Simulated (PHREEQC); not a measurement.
Part of a PHREEQC output (ion-association model, phreeqc.dat) (species under 1e-09 mol/kgw left out):

```
Initial solution 1.

-----------------------------Solution composition------------------------------

	Elements           Molality       Moles

	C(4)              2.000e-01   2.000e-01
	F                 6.400e-05   6.400e-05
	Na                2.001e-01   2.001e-01

----------------------------Description of solution----------------------------

                                       pH  =   7.987      Charge balance
                                       pe  =   4.000
    Specific Conductance (µS/cm,  20°C)  = 12493
                        Density (g/cm³)  =   1.01040
                               Volume (L)  =   1.00628
                        Activity of water  =   0.993
                 Ionic strength (mol/kgw)  =   1.896e-01
                       Mass of water (kg)  =   1.000e+00
                 Total alkalinity (eq/kg)  =   2.000e-01
                       Total CO2 (mol/kg)  =   2.000e-01
                       Temperature (°C)  =  20.00
                  Electrical balance (eq)  =  -1.405e-12
 Percent error, 100*(Cat-|An|)/(Cat+|An|)  =  -0.00
                               Iterations  =   6
                                  Total H  = 1.112059e+02
                                  Total O  = 5.610293e+01

----------------------------Distribution of species----------------------------

                                               Log       Log       Log    mole V
   Species          Molality    Activity  Molality  Activity     Gamma  cm³/mol

   OH-             9.252e-07   6.597e-07    -6.034    -6.181    -0.147     -3.76
   H+              1.287e-08   1.031e-08    -7.890    -7.987    -0.096      0.00
   H2O             5.551e+01   9.934e-01     1.744    -0.003     0.000     18.05
C(4)          2.000e-01
   HCO3-           1.827e-01   1.372e-01    -0.738    -0.863    -0.124     25.10
   NaHCO3          1.074e-02   1.122e-02    -1.969    -1.950     0.019      1.80
   CO2             3.283e-03   3.430e-03    -2.484    -2.465     0.019     34.19
   CO3-2           1.762e-03   5.605e-04    -2.754    -3.251    -0.498     -4.14
   NaCO3-          1.520e-03   1.141e-03    -2.818    -2.943    -0.125     -0.31
   (CO2)2          1.744e-07   1.822e-07    -6.758    -6.739     0.019     68.37
F             6.400e-05
   F-              6.063e-05   4.324e-05    -4.217    -4.364    -0.147     -1.02
   NaF             3.365e-06   3.515e-06    -5.473    -5.454     0.019      7.06
Na            2.001e-01
   Na+             1.878e-01   1.413e-01    -0.726    -0.850    -0.124     -1.21
   NaHCO3          1.074e-02   1.122e-02    -1.969    -1.950     0.019      1.80
   NaCO3-          1.520e-03   1.141e-03    -2.818    -2.943    -0.125     -0.31
   NaF             3.365e-06   3.515e-06    -5.473    -5.454     0.019      7.06

------------------------------Saturation indices-------------------------------

  Phase               SI** log IAP   log K(293 K,   1 atm)

  CO2(g)           -1.06     -2.46   -1.41  CO2
  H2(g)           -24.01    -27.10   -3.09  H2
  H2O(g)           -1.64     -0.00    1.63  H2O
  O2(g)           -36.97    -39.82   -2.85  O2

**For a gas, SI = log10(fugacity). Fugacity = pressure * phi / 1 atm.
  For ideal gases, phi = 1.
```

### Question
What share of the C does its main species hold, and what mean charge does dissolved C carry?

### Answer
HCO3- holds 91 % of the C; over all its species the charge per C is -0.94.

This is a speciation only: nothing precipitates in the calculation. Rows of some solids may be left out of the saturation table. The pe isn't typed and stays at its default of 4, so the indices of metals, sulfur and redox gases mean little.
